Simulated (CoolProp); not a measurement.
A single-stage vapour-compression cycle with the fluid: evaporating at 309.15 K (dew point), condensing at 376.15 K (bubble point), superheat 5 K, subcooling 5 K, compressor efficiency 0.8, no pressure losses. The same conditions are run with several fluids, on thermodynamics alone (safety and materials aside).

Computed with CoolProp (reference Helmholtz-energy equation of state of each fluid (R141b: Lemmon 2006; tetrahydrofuran: Fiedler 2023; n-butane: Bücker 2006; n-perfluorobutane: Gao 2022; 1-butene: Lemmon 2005; neopentane: Lemmon 2006)).

### Question
Rank R141b, tetrahydrofuran, n-butane, n-perfluorobutane, 1-butene, neopentane by cooling COP, highest first.

### Answer
tetrahydrofuran (3.11), R141b (2.90), 1-butene (2.48), n-butane (2.43), neopentane (2.25), n-perfluorobutane (0.676)

```tsv
fluid	pressure ratio	discharge temperature (K)	refrigerating effect (kJ/kg)	volumetric capacity (kJ/m³)
R141b	6.23	387.0	149	806
tetrahydrofuran	8.57	399.2	326	313
n-butane	4.78	376.2	189	1560
n-perfluorobutane	5.03	376.1	10.2	395
1-butene	4.62	382.8	195	1910
neopentane	4.94	376.2	142	1020
```

The compression ends wet for: n-butane; n-perfluorobutane; neopentane.
